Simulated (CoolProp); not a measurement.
The fluid at 293.15 K and 9.25 MPa is throttled through a valve to 3.48 MPa with no heat exchange. The same conditions are run with several fluids, on thermodynamics alone (safety and materials aside).

Values from CoolProp's reference Helmholtz-energy equation of state of each fluid (tetrahydrofuran: Fiedler 2023; R21: Platzer 1990; o-xylene: Zhou 2012; ammonia: Gao 2020; 1-butene: Lemmon 2005). The equations of Platzer and Polt are older, rougher fits.

```json
[
 {"fluid": "tetrahydrofuran", "temperature change (K)": "+2.5", "final density (kg/m³)": "888"},
 {"fluid": "R21", "temperature change (K)": "+2.1", "final density (kg/m³)": "1380"},
 {"fluid": "o-xylene", "temperature change (K)": "+2.7", "final density (kg/m³)": "880"},
 {"fluid": "ammonia", "temperature change (K)": "+0.6", "final density (kg/m³)": "612"},
 {"fluid": "1-butene", "temperature change (K)": "+1.9", "final density (kg/m³)": "598"}
]
```
